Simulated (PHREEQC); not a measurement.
Part of a PHREEQC output (ion-association model, phreeqc.dat) (species under 1e-09 mol/kgw left out):

```
Initial solution 1.

-----------------------------Solution composition------------------------------

	Elements           Molality       Moles

	C(4)              4.500e-04   4.500e-04

----------------------------Description of solution----------------------------

                                       pH  =   4.868      Charge balance
                                       pe  =   4.000
    Specific Conductance (µS/cm,  21°C)  = 4
                        Density (g/cm³)  =   0.99800
                               Volume (L)  =   1.00203
                        Activity of water  =   1.000
                 Ionic strength (mol/kgw)  =   1.362e-05
                       Mass of water (kg)  =   1.000e+00
                 Total alkalinity (eq/kg)  =   1.809e-15
                       Total CO2 (mol/kg)  =   4.500e-04
                       Temperature (°C)  =  21.00
                  Electrical balance (eq)  =  -1.809e-15
 Percent error, 100*(Cat-|An|)/(Cat+|An|)  =  -0.00
                               Iterations  =   7
                                  Total H  = 1.110125e+02
                                  Total O  = 5.550713e+01

----------------------------Distribution of species----------------------------

                                               Log       Log       Log    mole V
   Species          Molality    Activity  Molality  Activity     Gamma  cm³/mol

   H+              1.362e-05   1.356e-05    -4.866    -4.868    -0.002      0.00
   H2O             5.551e+01   1.000e+00     1.744    -0.000     0.000     18.05
C(4)          4.500e-04
   CO2             4.364e-04   4.364e-04    -3.360    -3.360     0.000     34.24
   HCO3-           1.362e-05   1.356e-05    -4.866    -4.868    -0.002     24.34
   (CO2)2          3.053e-09   3.054e-09    -8.515    -8.515     0.000     68.47

------------------------------Saturation indices-------------------------------

  Phase               SI** log IAP   log K(294 K,   1 atm)

  CO2(g)           -1.94     -3.36   -1.42  CO2
  H2(g)           -17.78    -20.87   -3.09  H2
  H2O(g)           -1.61     -0.00    1.61  H2O
  O2(g)           -49.09    -51.95   -2.86  O2

**For a gas, SI = log10(fugacity). Fugacity = pressure * phi / 1 atm.
  For ideal gases, phi = 1.
```

Q: What share of the C does its main species hold, and what mean charge does dissolved C carry?

A: CO2 holds 97 % of the C; over all its species the charge per C is -0.03.

No solid was allowed to form. Complexes and solids missing from the database can't appear. Rows of some solids may be left out of the saturation table. The pe isn't typed and stays at its default of 4, so the indices of metals, sulfur and redox gases mean little.
